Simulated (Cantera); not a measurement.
Cantera with NASA thermochemical tables; ideal gases at 1 bar, condensed phases pure. Values are per mole of reaction as written; species without (g) are pure solids or liquids, kept so even where they would boil at 1 bar.

2 H(g) + SrF2 ⇌ Sr + 2 HF(g), with ΔH° = 236.2 kJ and ΔS° = 90.6 J/K at 300 K.

### Question
How far is the shortcut ΔG° ≈ ΔH°(300 K) − T·ΔS°(300 K) from the full temperature-dependent value at 1798, 1848, 1898, 1948, 1998 K?

### Answer
| T (K) | shortcut (kJ) | full (kJ) | difference (kJ) | difference in log10 K | condensed phases |
|---|---|---|---|---|---|
| 1798 | 73.4 | 125.4 | -52.0 | 1.51 | SrF2(l), Sr(l) |
| 1848 | 68.8 | 124.8 | -56.0 | 1.58 | SrF2(l), Sr(l) |
| 1898 | 64.3 | 124.3 | -60.0 | 1.65 | SrF2(l), Sr(l) |
| 1948 | 59.8 | 123.8 | -64.0 | 1.72 | SrF2(l), Sr(l) |
| 1998 | 55.2 | 123.4 | -68.2 | 1.78 | SrF2(l), Sr(l) |
The shortcut ignores heat capacities and the phase changes listed.
